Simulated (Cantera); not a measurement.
Input (Python, Cantera) and output of one run.

```python
import numpy as np
import cantera as ct

gas_names = """
    O2 S2
""".split()
cond_names = """
    Fe(c) FeO(s) FeS(L) Fe2O3(s) Fe3O4(s)
""".split()


# ... load() reads the species with a 1 bar reference pressure and builds the phases ...
species = {s.name: s for s in load("nasa_gas.yaml", gas_names) + load("nasa_condensed.yaml", cond_names)}
T = 1500
g = {n: (s.thermo.h(T) - T * s.thermo.s(T)) / (ct.gas_constant * T * np.log(10)) for n, s in species.items()}
valid = cond_names  # the entries whose range holds T


def stable(la, lb):
    # potentials (over RT ln 10) of the two non-metals from log10 p(O2) and log10 p(S2) in bar
    mu = {}
    mu["O"] = (g["O2"] + la) / 2
    mu["S"] = (g["S2"] + lb) / 2
    cost = {}
    for n in valid:
        c = species[n].composition
        cost[n] = (g[n] - sum(c.get(e, 0) * m for e, m in mu.items())) / c["Fe"]
    return min(cost, key=cost.get)


results = []
for lb in [0, -1.4, -2.7, -4.1, -5.5, -6.8, -8.2, -9.5, -10.9, -12.3, -13.6, -15]:
    row = [stable(la, lb) for la in [-15, -13.8, -12.5, -11.3, -10.1, -8.8, -7.6, -6.4, -5.2, -3.9, -2.7, -1.5, -0.2, 1]]
    results.append(row)
    print(f"{lb:6.1f}  " + " ".join(f"{valid.index(n):x}" for n in row))
print("key: " + ", ".join(f"{i:x} {n}" for i, n in enumerate(valid)))
```

Result:

```
   0.0  2 2 2 2 2 2 2 4 4 4 4 3 3 3
  -1.4  2 2 2 2 2 1 4 4 4 4 4 3 3 3
  -2.7  2 2 2 2 1 1 4 4 4 4 4 3 3 3
  -4.1  2 2 2 1 1 1 4 4 4 4 4 3 3 3
  -5.5  0 0 0 1 1 1 4 4 4 4 4 3 3 3
  -6.8  0 0 0 1 1 1 4 4 4 4 4 3 3 3
  -8.2  0 0 0 1 1 1 4 4 4 4 4 3 3 3
  -9.5  0 0 0 1 1 1 4 4 4 4 4 3 3 3
 -10.9  0 0 0 1 1 1 4 4 4 4 4 3 3 3
 -12.3  0 0 0 1 1 1 4 4 4 4 4 3 3 3
 -13.6  0 0 0 1 1 1 4 4 4 4 4 3 3 3
 -15.0  0 0 0 1 1 1 4 4 4 4 4 3 3 3
key: 0 Fe(c), 1 FeO(s), 2 FeS(L), 3 Fe2O3(s), 4 Fe3O4(s)
```

Source: NASA polynomial tables (part measured, part estimated), evaluated in Cantera. FeO, FeS: taken at fixed stoichiometry. Part of the grid cannot be reached: there another gas would pass 10 bar, or a non-metal would condense.
